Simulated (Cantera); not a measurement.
## Equilibrium for silicon carbide growth: SiF4 + C3H8 + H2

Input: 1 mol SiF4, a varied amount of C3H8, 520 mol H2, at 44.3 Torr.

Method: chemical equilibrium by Gibbs-energy minimisation in Cantera with the NASA 1993 tables (ideal gas, pure condensed phases). Candidate condensed phases: C, C6H6, C7H8, C8H18, Si, SiC; 113 gas species. The tables' values for SiF2, SiF3 are old estimates. Kinetics and transport are ignored.

Stable condensed phases:

```
T in K \ n(C3H8) in mol
          0.1 0.21 0.31 0.42 0.53 0.63 0.74
   2525     A    A    A    A    A    A    A
   2375     A    A    A    A    A    A    A
   2225     A    A    A    A    A    A    A
   2075     B    B    B    B    B    B    C
   1925     B    B    B    B    C    C    C
   1775     B    B    B    C    C    C    C
   1625     B    B    C    C    C    C    C
   1475     B    C    C    C    C    C    C
   1325     B    C    C    C    C    C    C
   1175     B    C    C    C    C    C    C
```

A: gas only; B: SiC; C: C + SiC.
